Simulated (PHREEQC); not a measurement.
Part of a PHREEQC output (ion-association model, phreeqc.dat) (species under 1e-09 mol/kgw left out):

```
Initial solution 1.

-----------------------------Solution composition------------------------------

	Elements           Molality       Moles

	Cl                8.804e-02   8.804e-02
	Cu(2)             5.600e-03   5.600e-03
	K                 4.200e-05   4.200e-05
	S(6)              5.600e-03   5.600e-03

----------------------------Description of solution----------------------------

                                       pH  =   1.160      Charge balance
                                       pe  =   4.000
    Specific Conductance (µS/cm,  25°C)  = 30695
                        Density (g/cm³)  =   0.99947
                               Volume (L)  =   1.00463
                        Activity of water  =   0.997
                 Ionic strength (mol/kgw)  =   1.005e-01
                       Mass of water (kg)  =   1.000e+00
                 Total alkalinity (eq/kg)  =  -8.800e-02
                       Temperature (°C)  =  25.00
                  Electrical balance (eq)  =  -7.653e-12
 Percent error, 100*(Cat-|An|)/(Cat+|An|)  =  -0.00
                               Iterations  =   8
                                  Total H  = 1.111004e+02
                                  Total O  = 5.552862e+01

----------------------------Distribution of species----------------------------

                                               Log       Log       Log    mole V
   Species          Molality    Activity  Molality  Activity     Gamma  cm³/mol

   H+              8.388e-02   6.921e-02    -1.076    -1.160    -0.083      0.00
   H2O             5.551e+01   9.969e-01     1.744    -0.001     0.000     18.07
Cl            8.804e-02
   Cl-             8.755e-02   6.709e-02    -1.058    -1.173    -0.116     18.34
   CuCl+           4.636e-04   3.564e-04    -3.334    -3.448    -0.114      0.95
   CuCl2           1.255e-05   1.284e-05    -4.901    -4.891     0.010     31.02
   CuCl3-          3.976e-09   3.057e-09    -8.401    -8.515    -0.114     (0)
Cu(2)         5.600e-03
   Cu+2            4.935e-03   1.974e-03    -2.307    -2.705    -0.398    -25.95
   CuCl+           4.636e-04   3.564e-04    -3.334    -3.448    -0.114      0.95
   CuSO4           1.885e-04   1.929e-04    -3.725    -3.715     0.010     13.09
   CuCl2           1.255e-05   1.284e-05    -4.901    -4.891     0.010     31.02
   CuCl3-          3.976e-09   3.057e-09    -8.401    -8.515    -0.114     (0)
K             4.200e-05
   K+              4.186e-05   3.198e-05    -4.378    -4.495    -0.117      9.24
   KSO4-           1.365e-07   1.076e-07    -6.865    -6.968    -0.103     34.37
S(6)          5.600e-03
   HSO4-           4.125e-03   3.221e-03    -2.385    -2.492    -0.107     40.54
   SO4-2           1.286e-03   4.787e-04    -2.891    -3.320    -0.429     15.59
   CuSO4           1.885e-04   1.929e-04    -3.725    -3.715     0.010     13.09
   KSO4-           1.365e-07   1.076e-07    -6.865    -6.968    -0.103     34.37

------------------------------Saturation indices-------------------------------

  Phase               SI** log IAP   log K(298 K,   1 atm)

  H2(g)           -10.37    -13.47   -3.10  H2
  H2O(g)           -1.50     -0.00    1.50  H2O
  O2(g)           -62.55    -65.44   -2.89  O2
  Sylvite          -6.57     -5.67    0.90  KCl

**For a gas, SI = log10(fugacity). Fugacity = pressure * phi / 1 atm.
  For ideal gases, phi = 1.
```

**Question.** What share of the Cu does its main species hold, and what mean charge does dissolved Cu carry?

**Answer.** Cu+2 holds 88 % of the Cu; over all its species the charge per Cu is 1.85.

This is a speciation only: nothing precipitates in the calculation. Rows of some solids may be left out of the saturation table. The pe isn't typed and stays at its default of 4, so the indices of metals, sulfur and redox gases mean little.
